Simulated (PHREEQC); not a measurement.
Predominance of As at 25 °C: total As 0.004 mol/kgw, in an inert sodium salt; pH is set by adding NaOH or an inert acid, and the ionic strength runs from 0.013 to 0.17 mol/kgw over the map. No CO2 enters from the air. The second axis is pe, inside the stability field of water, with full redox equilibrium. Only these solids could form: Arsenolite, As_native.  Each point names the form that holds most of the As.

Computed with PHREEQC (ion-association model, wateq4f.dat).

Which form predominates at each of these points? (1) pH 9, pe 2 (Eh 0.12 V); (2) pH 4, pe 2 (Eh 0.12 V); (3) pH 1, pe 11 (Eh 0.65 V); (4) pH 7, pe -5.5 (Eh -0.33 V); (5) pH 4, pe 12.5 (Eh 0.74 V).

(1) HAsO4-2; (2) H3AsO3 (aq); (3) H3AsO4 (aq); (4) As_native (solid); (5) H2AsO4-.

Phases and species missing from the database can't appear, and slow reactions may keep a real system off this map.
